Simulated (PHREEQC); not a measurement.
Part of a PHREEQC output (ion-association model, phreeqc.dat) (species under 1e-09 mol/kgw left out):

```
Initial solution 1.

-----------------------------Solution composition------------------------------

	Elements           Molality       Moles

	Cl                2.800e-02   2.800e-02
	K                 1.300e-02   1.300e-02
	N(-3)             2.800e-02   2.800e-02

----------------------------Description of solution----------------------------

                                       pH  =   9.259      Charge balance
                                       pe  =   4.000
    Specific Conductance (µS/cm,  25°C)  = 3774
                        Density (g/cm³)  =   0.99782
                               Volume (L)  =   1.00418
                        Activity of water  =   0.999
                 Ionic strength (mol/kgw)  =   2.802e-02
                       Mass of water (kg)  =   1.000e+00
                 Total alkalinity (eq/kg)  =   1.300e-02
                       Temperature (°C)  =  25.00
                  Electrical balance (eq)  =  -7.298e-18
 Percent error, 100*(Cat-|An|)/(Cat+|An|)  =  -0.00
                               Iterations  =   7
                                  Total H  = 1.111115e+02
                                  Total O  = 5.550624e+01

----------------------------Distribution of species----------------------------

                                               Log       Log       Log    mole V
   Species          Molality    Activity  Molality  Activity     Gamma  cm³/mol

   OH-             2.162e-05   1.834e-05    -4.665    -4.737    -0.072     -3.95
   H2O             5.551e+01   9.988e-01     1.744    -0.001     0.000     18.07
Cl            2.800e-02
   Cl-             2.800e-02   2.379e-02    -1.553    -1.624    -0.071     18.20
K             1.300e-02
   K+              1.300e-02   1.103e-02    -1.886    -1.957    -0.071      9.12
N(-3)         2.800e-02
   NH4+            1.502e-02   1.264e-02    -1.823    -1.898    -0.075     18.07
   NH3             1.298e-02   1.306e-02    -1.887    -1.884     0.003     24.42

------------------------------Saturation indices-------------------------------

  Phase               SI** log IAP   log K(298 K,   1 atm)

  H2(g)           -26.57    -29.67   -3.10  H2
  H2O(g)           -1.50     -0.00    1.50  H2O
  NH3(g)           -3.68     -1.88    1.80  NH3
  O2(g)           -30.15    -33.05   -2.89  O2
  Sylvite          -4.48     -3.58    0.90  KCl

**For a gas, SI = log10(fugacity). Fugacity = pressure * phi / 1 atm.
  For ideal gases, phi = 1.
```

Task: What share of the N does its main species hold, and what mean charge does dissolved N carry?

Result: NH4+ holds 54 % of the N; over all its species the charge per N is 0.54.

Precipitation was switched off in this run. Rows of some solids may be left out of the saturation table. The pe isn't typed and stays at its default of 4, so the indices of metals, sulfur and redox gases mean little.
